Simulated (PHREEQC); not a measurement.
# Copper plating or etch bath: an equilibrium model

Consider water at 25 °C with 0.064 mol CuCl2, 0.015 mol FeCl3 and 6.2e-05 mol H3BO3 per kg of water. Closed to the air; pH follows from the charge balance.

Equilibrium calculation in PHREEQC: ion-association model, wateq4f.dat.

Q: Give the saturation index SI = log(IAP/K) of Cu(OH)2 (Cu(OH)2), Tenorite (CuO), before anything precipitates. Which could form?

A: Cu(OH)2 -5.70; Tenorite -4.68. All of them are undersaturated. (pH 2.35.)
